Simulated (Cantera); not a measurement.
Source: NASA polynomial tables (part measured, part estimated), evaluated in Cantera. Values are per mole of reaction as written; species without (g) are pure solids or liquids, kept so even where they would boil at 1 bar. NbO: taken at fixed stoichiometry.

### Question
Between 750 and 1750 K, where is each reaction favourable under standard conditions?
- 2 NH3(g) + 7 NbO → 3 H2O2(g) + N2O(g) + 7 Nb

### Answer
- 2 NH3(g) + 7 NbO → 3 H2O2(g) + N2O(g) + 7 Nb: ΔG° is 2355 kJ at 750 K and 1925 kJ at 1750 K; it stays positive (K < 1). ΔH° is 2650 kJ and ΔS° 414 J/K at 1750 K.
